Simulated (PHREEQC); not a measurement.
Predominance of Ca at 40 °C: total Ca 0.005 mol/kgw, in an inert sodium salt; pH is set by adding NaOH or an inert acid, and the ionic strength runs from 0.13 to 0.88 mol/kgw over the map. No CO2 enters from the air. The second axis is log10 of total F in mol/kgw; Ca is present as Ca, under 0.21 atm of O2. The run lets Fluorite, Portlandite precipitate or redissolve, and no other solid.  Each point names the form that holds most of the Ca.

All values are PHREEQC results (ion-association model, wateq4f.dat), not measurements.

```
log total F | pH from 4 to 13 in steps of 0.56
    -1 | 2  2  2  2  2  2  2  2  2  2  2  2  2  2  2  2  2
  -1.5 | 2  2  2  2  2  2  2  2  2  2  2  2  2  2  2  2  2
    -2 | 2  2  2  2  2  2  2  2  2  2  2  2  2  2  2  2  2
  -2.5 | 1  1  1  1  1  1  1  1  1  1  1  1  1  1  1  1  3
    -3 | 1  1  1  1  1  1  1  1  1  1  1  1  1  1  1  1  3
  -3.5 | 1  1  1  1  1  1  1  1  1  1  1  1  1  1  1  1  3
    -4 | 1  1  1  1  1  1  1  1  1  1  1  1  1  1  1  1  3
  -4.5 | 1  1  1  1  1  1  1  1  1  1  1  1  1  1  1  1  3
    -5 | 1  1  1  1  1  1  1  1  1  1  1  1  1  1  1  1  3
  -5.5 | 1  1  1  1  1  1  1  1  1  1  1  1  1  1  1  1  3
    -6 | 1  1  1  1  1  1  1  1  1  1  1  1  1  1  1  1  3
  -6.5 | 1  1  1  1  1  1  1  1  1  1  1  1  1  1  1  1  3
    -7 | 1  1  1  1  1  1  1  1  1  1  1  1  1  1  1  1  3
```

Key: 1 = Ca+2, 2 = Fluorite (solid), 3 = Portlandite (solid).

Phases and species missing from the database can't appear, and slow reactions may keep a real system off this map. At this temperature some constants are extrapolated from 25 °C, and those without enthalpy data are left unchanged.
